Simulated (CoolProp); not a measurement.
The fluid at 293.15 K and 0.119 MPa is throttled through a valve to 0.0655 MPa with no heat exchange. The same conditions are run with several fluids, on thermodynamics alone (safety and materials aside).

Model: reference Helmholtz-energy equation of state of each fluid (R124: de Vries 1995; dry air: Lemmon 2000; R1234ze(E): Thol 2016; CHF3 (R23): Penoncello 2003; sulfur hexafluoride: Guder 2009), in CoolProp. Blends and air are pseudo-pure fits.

Problem. Rank R124, dry air, R1234ze(E), CHF3 (R23), sulfur hexafluoride by temperature change (K), highest first.

Solution. dry air (-0.1), sulfur hexafluoride (-0.5), CHF3 (R23) (-0.7), R1234ze(E) (-1.1), R124 (-1.3)

```tsv
fluid	final density (kg/m³)
R124	3.75
dry air	0.779
R1234ze(E)	3.13
CHF3 (R23)	1.90
sulfur hexafluoride	3.96
```
